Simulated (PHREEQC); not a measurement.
Make-up at 10 °C: 2 mol H2SO4 and 0.037 mol NaHCO3 per kg of water. Closed to the air; pH follows from the charge balance.

The numbers come from PHREEQC with the Pitzer model, pitzer.dat.

**Question.** Give the saturation index SI = log(IAP/K) of Mirabilite (Na2SO4:10H2O), Thenardite (Na2SO4), before anything precipitates. Which could form?

**Answer.** Mirabilite -3.53; Thenardite -4.87. All of them are undersaturated. (pH -0.68.)

In brines, pH and single-ion activities rest on the MacInnes convention. At this temperature some constants are extrapolated from 25 °C, and those without enthalpy data are left unchanged.
